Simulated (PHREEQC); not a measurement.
Dissolve 0.0031 mol/kgw KH2PO4, 0.0001 mol/kgw Na2SO4 and 0.26 mol/kgw KCl at 88 °C. Closed to the air; pH follows from the charge balance.

Model: ion-association model, phreeqc.dat, run in PHREEQC.

```csv
quantity,before,after
pH,4.67,7.37
ionic strength (mol/kgw),0.263,0.362
SO4-2 (mol/kgw),5.08e-5,5.09e-5
KSO4- (mol/kgw),4.90e-5,4.24e-5
HPO4-2 (mol/kgw),3.60e-5,0.00240
H3PO4 (mol/kgw),1.18e-5,2.76e-9
SI of Sylvite (KCl),-2.68,-2.72
SI of Halite (NaCl),-6.23,-3.57
```

Task: Name the change that produced these shifts.
(A) 0.1 mol/kgw NaHCO3 added
(B) Na2SO4 from 0.0001 to 2e-05 mol/kgw
(C) temperature from 88 to 10 °C
(D) KCl from 0.26 to 0.234 mol/kgw
(E) diluted 2-fold with water

Result: A, 0.1 mol/kgw NaHCO3 added

This is a speciation only: nothing precipitates in the calculation. Constants without temperature data keep their 25 °C values here.
